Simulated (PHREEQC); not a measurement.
1 g of hydrous ferric oxide (600 m²/g; 0.2 weak and 0.005 strong sites per Fe, Dzombak-Morel constants, diffuse double layer) in 1 kg of water with 0.3 mol/kgw of an inert sodium salt and 8.9e-05 mol CaCl2, 5.3e-06 mol MnCl2 and 0.0013 mol SrCl2, at 25 °C; the pH is set by adding NaOH or the inert anion's acid. The system is closed to oxygen. No CO2 enters from the air. Nothing may precipitate in this run.

Base run: PHREEQC, ion-association model, wateq4f.dat. Each further column changes one thing. The table gives Mn sorbed (%).

```tsv
pH	base	no electrostatic term (-no_edl)	background salt from 0.3 to 0.03 mol/kgw	oxide from 1 to 5 g/kgw	0.002 mol/kgw CuSO4 added
3	0.0	0.0	0.0	0.0	0.0
3.75	0.0	0.0	0.0	0.0	0.0
4.5	0.0	0.0	0.0	0.1	0.0
5.25	0.7	0.8	0.8	3.4	0.0
6	12.3	10.4	13.3	41.4	0.1
6.75	67.0	51.3	72.1	91.4	0.2
7.5	92.7	89.6	94.5	98.7	0.8
8.25	98.2	98.2	98.7	99.7	6.9
9	99.7	99.6	99.8	100.0	52.9
```

The oxide is taken as insoluble; below pH 4 it would dissolve. In at least one series the solution becomes supersaturated in solids that the run did not let form, among them Tenorite, Brochantite, Antlerite, Atacamite. The database's constant for dissolved Cu(OH)2 is higher than later reviews accept.
